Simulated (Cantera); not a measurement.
An isothermal, constant-pressure homogeneous reactor starts with C₂H₆ : O₂ : N₂ = 0.01 : 0.013 : 2.3 (molar parts), equivalence ratio 2.7, at 1325 K and 1000000 Pa.

Cantera simulation using GRI-Mech 3.0 (53 species, 325 reactions); the numbers are that mechanism's predictions, not measurements.

### Question
Predict: x(C₂H₆) at 30.0 s; x(C₂H₄) at 30.0 s; x(H₂) at 30.0 s; x(CO) at 30.0 s.

### Answer
x(C₂H₆) at 30.0 s: 2.31e-7 (gas-phase equilibrium <1e-12)
x(C₂H₄) at 30.0 s: 9.54e-5 (gas-phase equilibrium <1e-12)
x(H₂) at 30.0 s: 0.00601 (gas-phase equilibrium 0.0109)
x(CO) at 30.0 s: 0.00457 (gas-phase equilibrium 0.00780)
